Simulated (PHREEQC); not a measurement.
3.9 g of hydrous ferric oxide (600 m²/g; 0.2 weak and 0.005 strong sites per Fe, Dzombak-Morel constants, diffuse double layer) in 1 kg of water with 0.1 mol/kgw of an inert sodium salt and 0.00029 mol/kgw BaCl2, at 25 °C; the pH is set by adding NaOH or the inert anion's acid. O2 is buffered at 0.21 atm. No CO2 enters from the air. Precipitation was switched off in this run.

Base run: PHREEQC, ion-association model, wateq4f.dat. Each further column changes one thing. The table gives surface charge σ (C/m²).

| pH | base | background salt from 0.1 to 0.01 mol/kgw | oxide from 3.9 to 20 g/kgw | 0.034 mol/kgw CuSO4 added |
|---|---|---|---|---|
| 3 | 0.364 | [?] | 0.365 | 0.057 |
| 3.75 | 0.339 | 0.262 | 0.343 | 0.057 |
| 4.88 | 0.230 | [?] | 0.236 | 0.093 |
| 5.62 | 0.148 | [?] | 0.151 | 0.148 |
| 6.38 | 0.083 | [?] | 0.084 | [?] |
| 7.12 | 0.040 | 0.016 | 0.040 | 0.185 |
| 8.25 | -0.002 | [?] | -0.004 | 0.168 |
| 9 | -0.030 | [?] | -0.034 | 0.128 |

Task: Fill in the missing entries.

Result: 
- 3, background salt from 0.1 to 0.01 mol/kgw: 0.335
- 4.88, background salt from 0.1 to 0.01 mol/kgw: 0.132
- 5.62, background salt from 0.1 to 0.01 mol/kgw: 0.073
- 6.38, background salt from 0.1 to 0.01 mol/kgw: 0.036
- 6.38, 0.034 mol/kgw CuSO4 added: 0.178
- 8.25, background salt from 0.1 to 0.01 mol/kgw: -0.001
- 9, background salt from 0.1 to 0.01 mol/kgw: -0.011

The oxide is taken as insoluble; below pH 4 it would dissolve. In at least one series the solution becomes supersaturated in solids that the run did not let form, among them Barite, Cu(OH)2, Brochantite, Antlerite, Atacamite. The database's constant for dissolved Cu(OH)2 is higher than later reviews accept.
